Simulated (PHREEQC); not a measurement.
Part of a PHREEQC output (ion-association model, phreeqc.dat) (species under 1e-09 mol/kgw left out):

```
Initial solution 1.

-----------------------------Solution composition------------------------------

	Elements           Molality       Moles

	Cl                2.900e-04   2.900e-04
	F                 2.400e-02   2.400e-02
	K                 3.680e-04   3.680e-04
	P                 3.900e-05   3.900e-05

----------------------------Description of solution----------------------------

                                       pH  =   2.426      Charge balance
                                       pe  =   4.000
    Specific Conductance (µS/cm,  25°C)  = 1575
                        Density (g/cm³)  =   0.99729
                               Volume (L)  =   1.00322
                        Activity of water  =   1.000
                 Ionic strength (mol/kgw)  =   4.366e-03
                       Mass of water (kg)  =   1.000e+00
                 Total alkalinity (eq/kg)  =  -2.396e-02
                       Temperature (°C)  =  25.00
                  Electrical balance (eq)  =   3.536e-14
 Percent error, 100*(Cat-|An|)/(Cat+|An|)  =   0.00
                               Iterations  =   9
                                  Total H  = 1.110365e+02
                                  Total O  = 5.550637e+01

----------------------------Distribution of species----------------------------

                                               Log       Log       Log    mole V
   Species          Molality    Activity  Molality  Activity     Gamma  cm³/mol

   H+              3.998e-03   3.746e-03    -2.398    -2.426    -0.028      0.00
   H2O             5.551e+01   9.995e-01     1.744    -0.000     0.000     18.07
Cl            2.900e-04
   Cl-             2.900e-04   2.699e-04    -3.538    -3.569    -0.031     18.11
F             2.400e-02
   HF              1.967e-02   1.969e-02    -1.706    -1.706     0.000     12.50
   F-              3.766e-03   3.504e-03    -2.424    -2.455    -0.031     -1.28
   HF2-            2.842e-04   2.646e-04    -3.546    -3.577    -0.031     22.09
K             3.680e-04
   K+              3.680e-04   3.424e-04    -3.434    -3.465    -0.031      9.04
P             3.900e-05
   H2PO4-          2.576e-05   2.403e-05    -4.589    -4.619    -0.030     33.24
   H3PO4           1.324e-05   1.325e-05    -4.878    -4.878     0.000     47.41

------------------------------Saturation indices-------------------------------

  Phase               SI** log IAP   log K(298 K,   1 atm)

  H2(g)           -12.90    -16.00   -3.10  H2
  H2O(g)           -1.50     -0.00    1.50  H2O
  O2(g)           -57.48    -60.37   -2.89  O2
  Sylvite          -7.93     -7.03    0.90  KCl

**For a gas, SI = log10(fugacity). Fugacity = pressure * phi / 1 atm.
  For ideal gases, phi = 1.
```

**Question.** What share of the F does its main species hold, and what mean charge does dissolved F carry?

**Answer.** HF holds 82 % of the F; over all its species the charge per F is -0.17.

No solid was allowed to form. Species that the database lacks are ignored. Rows of some solids may be left out of the saturation table. The pe isn't typed and stays at its default of 4, so the indices of metals, sulfur and redox gases mean little. The printed conductance leaves out ions that have no diffusion coefficient in the database.
